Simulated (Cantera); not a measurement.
An adiabatic, constant-volume homogeneous reactor starts with C2H4 : O2 : N2 = 1 : 4.76 : 29 (molar parts), equivalence ratio 0.63, at 1575 K and 12000 Torr. Integrator tolerance rtol = 1e-08.

Cantera simulation using GRI-Mech 3.0 (53 species, 325 reactions); the numbers are that mechanism's predictions, not measurements. GRI-Mech 3.0 was tuned for natural gas; its chemistry of ethylene as a main component is partial and can be far from experiment. The pressure lies above the range GRI-Mech 3.0 was tuned for (to about 10 atm).

Question: What does this change do: N2 29 to 57 parts?

Answer: 
| quantity | before | after |
|---|---|---|
| time of steepest temperature rise | 3.97 µs | 5.89 µs |
| temperature at 1.00 s | 2701 K | 2280 K |
| equilibrium temperature | 2701 K | 2280 K |
| x(C2H4) at 1.00 s | <1e-12 (gas-phase equilibrium <1e-12) | <1e-12 (gas-phase equilibrium <1e-12) |
| x(O2) at 1.00 s | 0.0436 (gas-phase equilibrium 0.0436) | 0.0251 (gas-phase equilibrium 0.0251) |
| x(HO2) at 1.00 s | 1.20e-5 (gas-phase equilibrium 1.20e-5) | 1.91e-6 (gas-phase equilibrium 1.91e-6) |
| x(C2H6) at 1.00 s | <1e-12 (gas-phase equilibrium <1e-12) | <1e-12 (gas-phase equilibrium <1e-12) |
| x(N2O) at 1.00 s | 4.46e-6 (gas-phase equilibrium 4.46e-6) | 1.60e-6 (gas-phase equilibrium 1.60e-6) |
| x(CH3) at 1.00 s | <1e-12 (gas-phase equilibrium <1e-12) | <1e-12 (gas-phase equilibrium <1e-12) |

Question: What does this change do: constant pressure in place of constant volume?

Answer: 
| quantity | before | after |
|---|---|---|
| time of steepest temperature rise | 3.97 µs | 4.23 µs |
| temperature at 1.00 s | 2701 K | 2502 K |
| equilibrium temperature | 2701 K | 2502 K |
| x(C2H4) at 1.00 s | <1e-12 (gas-phase equilibrium <1e-12) | <1e-12 (gas-phase equilibrium <1e-12) |
| x(O2) at 1.00 s | 0.0436 (gas-phase equilibrium 0.0436) | 0.0451 (gas-phase equilibrium 0.0451) |
| x(HO2) at 1.00 s | 1.20e-5 (gas-phase equilibrium 1.20e-5) | 6.72e-6 (gas-phase equilibrium 6.72e-6) |
| x(C2H6) at 1.00 s | <1e-12 (gas-phase equilibrium <1e-12) | <1e-12 (gas-phase equilibrium <1e-12) |
| x(N2O) at 1.00 s | 4.46e-6 (gas-phase equilibrium 4.46e-6) | 2.50e-6 (gas-phase equilibrium 2.50e-6) |
| x(CH3) at 1.00 s | <1e-12 (gas-phase equilibrium <1e-12) | <1e-12 (gas-phase equilibrium <1e-12) |
